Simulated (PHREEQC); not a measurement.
PHREEQC input (ion-association model, wateq4f.dat):

```
SOLUTION 1
  temp 86
  units mol/kgw
  pH 7 charge
  S(6) 0.002
  Cu(2) 0.002
  As(5) 0.00047
  C(4) 1.2e-05
  Na 1.2e-05
END
```

Output (species under 1e-12 mol/kgw left out):

```
Initial solution 1.

-----------------------------Solution composition------------------------------

	Elements           Molality       Moles

	As(5)             4.700e-04   4.700e-04
	C(4)              1.200e-05   1.200e-05
	Cu(2)             2.000e-03   2.000e-03
	Na                1.200e-05   1.200e-05
	S(6)              2.000e-03   2.000e-03

----------------------------Description of solution----------------------------

                                       pH  =   3.584      Charge balance
                                       pe  =   4.000
                        Activity of water  =   1.000
                 Ionic strength (mol/kgw)  =   6.796e-03
                       Mass of water (kg)  =   1.000e+00
                 Total alkalinity (eq/kg)  =  -4.580e-04
                       Total CO2 (mol/kg)  =   1.200e-05
                       Temperature (°C)  =  86.00
                  Electrical balance (eq)  =   3.439e-14
 Percent error, 100*(Cat-|An|)/(Cat+|An|)  =   0.00
                               Iterations  =  11
                                  Total H  = 1.110138e+02
                                  Total O  = 5.551612e+01

----------------------------Distribution of species----------------------------

                                               Log       Log       Log    mole V
   Species          Molality    Activity  Molality  Activity     Gamma  cm³/mol

   H+              2.847e-04   2.608e-04    -3.546    -3.584    -0.038      0.00
   OH-             1.337e-09   1.210e-09    -8.874    -8.917    -0.044     (0)
   H2O             5.551e+01   9.999e-01     1.744    -0.000     0.000     18.61
As(5)         4.700e-04
   H2AsO4-         4.365e-04   3.954e-04    -3.360    -3.403    -0.043     (0)
   H3AsO4          3.333e-05   3.338e-05    -4.477    -4.476     0.001     (0)
   HAsO4-2         1.942e-07   1.308e-07    -6.712    -6.883    -0.172     (0)
C(4)          1.200e-05
   CO2             1.197e-05   1.198e-05    -4.922    -4.921     0.001     (0)
   HCO3-           2.202e-08   2.001e-08    -7.657    -7.699    -0.041     (0)
   CuHCO3+         1.261e-08   1.142e-08    -7.899    -7.942    -0.043     (0)
   CuCO3           3.474e-11   3.479e-11   -10.459   -10.458     0.001     (0)
Cu(2)         2.000e-03
   Cu+2            1.660e-03   1.139e-03    -2.780    -2.944    -0.164     (0)
   CuSO4           3.399e-04   3.405e-04    -3.469    -3.468     0.001     (0)
   Cu2(OH)2+2      1.890e-07   1.273e-07    -6.723    -6.895    -0.172     (0)
   CuOH+           4.820e-08   4.366e-08    -7.317    -7.360    -0.043     (0)
   CuHCO3+         1.261e-08   1.142e-08    -7.899    -7.942    -0.043     (0)
   Cu(OH)2         3.492e-10   3.498e-10    -9.457    -9.456     0.001     (0)
   CuCO3           3.474e-11   3.479e-11   -10.459   -10.458     0.001     (0)
Na            1.200e-05
   Na+             1.192e-05   1.081e-05    -4.924    -4.966    -0.042     (0)
   NaSO4-          8.479e-08   7.707e-08    -7.072    -7.113    -0.041     (0)
S(6)          2.000e-03
   SO4-2           1.519e-03   1.032e-03    -2.818    -2.986    -0.168     (0)
   CuSO4           3.399e-04   3.405e-04    -3.469    -3.468     0.001     (0)
   HSO4-           1.406e-04   1.275e-04    -3.852    -3.894    -0.042     (0)
   NaSO4-          8.479e-08   7.707e-08    -7.072    -7.113    -0.041     (0)

------------------------------Saturation indices-------------------------------

  Phase               SI** log IAP   log K(359 K,   1 atm)

  Antlerite        -5.77      2.52    8.29  Cu3(OH)4SO4
  As2O5(cr)       -16.24     -8.95    7.29  As2O5
  Azurite          -9.80     -9.89   -0.09  Cu3(OH)2(CO3)2
  Brochantite      -8.60      6.74   15.34  Cu4(OH)6SO4
  Chalcanthite     -3.47     -5.93   -2.46  CuSO4:5H2O
  CO2(g)           -3.00     -4.92   -1.93  CO2
  Cu(OH)2          -2.52      4.22    6.74  Cu(OH)2
  Cu3(AsO4)2:6w    -2.52    -37.65  -35.12  Cu3(AsO4)2:6H2O
  CuCO3            -7.56    -17.19   -9.63  CuCO3
  CuOCuSO4         -8.81     -1.71    7.10  CuO:CuSO4
  CuSO4            -6.68     -5.93    0.75  CuSO4
  H2(g)           -15.17    -18.54   -3.37  H2
  H2O(g)           -0.20     -0.00    0.20  H2O
  Langite          -5.12      6.74   11.86  Cu4(OH)6SO4:H2O
  Malachite        -5.52     -2.83    2.69  Cu2(OH)2CO3
  Mirabilite      -14.17    -12.92    1.25  Na2SO4:10H2O
  Nahcolite       -12.58    -12.67   -0.08  NaHCO3
  Natron          -24.83    -24.18    0.65  Na2CO3:10H2O
  O2(g)           -35.85    -38.96   -3.11  O2
  Tenorite         -1.50      4.22    5.72  CuO
  Thenardite      -12.67    -12.92   -0.25  Na2SO4
  Thermonatrite   -23.95    -24.18   -0.22  Na2CO3:H2O
  Trona           -33.81    -36.84   -3.04  NaHCO3:Na2CO3:2H2O

**For a gas, SI = log10(fugacity). Fugacity = pressure * phi / 1 atm.
  For ideal gases, phi = 1.
```

Precipitation was switched off in this run. Species that the database lacks are ignored. At this temperature some constants are extrapolated from 25 °C, and those without enthalpy data are left unchanged. The database has no arsenate complexes of Cu. Rows of some solids may be left out of the saturation table. The pe isn't typed and stays at its default of 4, so the indices of metals, sulfur and redox gases mean little. Solids whose constants lack an enthalpy keep their 25 °C log K in the table.
